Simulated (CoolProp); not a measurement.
CHF3 (R23) at 293.15 K and 0.466 MPa is compressed adiabatically to 2.79 MPa with isentropic efficiency 0.75. Each further row changes one setting.

The numbers come from the reference Helmholtz-energy equation of state, Penoncello 2003 in CoolProp.

| case | work (kJ/kg) | final temperature (K) | final density (kg/m³) |
|---|---|---|---|
| as stated | 91.0 | 415.9 | 60.3 |
| efficiency 1 | 68.2 | 392.1 | 65.1 |
| efficiency 0.65 | 105 | 430.3 | 57.7 |
